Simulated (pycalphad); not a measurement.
An equivalent pycalphad script:

```python
from pycalphad import Database, equilibrium, calculate, variables as v
import numpy as np
db = Database('COST507.tdb')
comps = ['B', 'N', 'VA']
phases = ['BETA_RHOMBO_B', 'BN_HP4', 'GAS', 'LIQUID']
eq = equilibrium(db, comps, phases, {v.X('N'): 0.01, v.T: np.arange(3250, 499, -100), v.P: 101325, v.N: 1}, output=['HM', 'SM'])
```

All values are pycalphad results on the COST 507 light-alloy database (1999) (1 atm), not direct measurements. These are 1990s assessments: newer ones move some temperatures and phases. Phase fractions are per mole of atoms. Diffusion is slow at the low end, where real alloys seldom reach equilibrium.

Results at three of the temperatures:

```
T = 3150.00 K, P = 101325 Pa, N = 1 mol of atoms
G = -137304 J/mol, H = 126993 J/mol, S = 83.90 J/(mol K)  (SER reference)
chemical potentials (J/mol): B -134913, N -373984
phase             fraction       x(B)       x(N)
LIQUID              0.9901     0.9999   0.000135
GAS                 0.0099     0.0038     0.9962
```

```
T = 2950.00 K, P = 101325 Pa, N = 1 mol of atoms
G = -120727 J/mol, H = 120724 J/mol, S = 81.85 J/(mol K)  (SER reference)
chemical potentials (J/mol): B -118439, N -347171
phase             fraction       x(B)       x(N)
LIQUID              0.9901     0.9999   0.000116
GAS                 0.0099     0.0010     0.9990
```

```
T = 1250.00 K, P = 101325 Pa, N = 1 mol of atoms
G = -25151 J/mol, H = 18186 J/mol, S = 34.67 J/(mol K)  (SER reference)
chemical potentials (J/mol): B -22690, N -268779
phase             fraction       x(B)       x(N)
BETA_RHOMBO_B       0.9800     1.0000       none
BN_HP4              0.0200     0.5000     0.5000
```

Changes of the phase set, refined by bisection:

```tsv
T (K)	phases above	phases below
2669.8	GAS + LIQUID	BN_HP4 + LIQUID
2348.0	BN_HP4 + LIQUID	BETA_RHOMBO_B + BN_HP4
```

Database names, with the compositions (at.%) that they take in these runs: BN_HP4: B 50 N 50. BETA_RHOMBO_B is β-boron. An entry "none" or "no" means that the model of the phase leaves that element out.
